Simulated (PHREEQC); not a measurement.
Leach liquor: an equilibrium model

Make-up at 20 °C: 0.00098 mol/kgw HCl, 0.038 mol/kgw CuSO4 and 0.0016 mol/kgw Fe2(SO4)3. Closed to the air; pH follows from the charge balance.

All values are PHREEQC results (ion-association model, phreeqc.dat), not measurements.

Q: Give the saturation index SI = log(IAP/K) of Goethite (FeOOH), Fe(OH)3(a) (Fe(OH)3), Hematite (Fe2O3), before anything precipitates. Which could form?

A: Goethite +5.58; Fe(OH)3(a) -0.13; Hematite +13.15. Supersaturated: Goethite, Hematite. (pH 3.16.)
